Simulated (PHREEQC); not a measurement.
Make-up at 50 °C: 0.00015 mol/kgw PbCl2 and 0.0017 mol/kgw NaCl. Closed to the air; pH follows from the charge balance.

Model: ion-association model, wateq4f.dat, run in PHREEQC.

### Question
Give the saturation index SI = log(IAP/K) of Cotunnite (PbCl2), Pb(OH)2 (Pb(OH)2), Litharge (PbO), before anything precipitates. Which could form?

### Answer
Cotunnite -4.97; Pb(OH)2 +0.34; Litharge -4.10. Supersaturated: Pb(OH)2. (pH 5.83.)

At this temperature some constants are extrapolated from 25 °C, and those without enthalpy data are left unchanged.
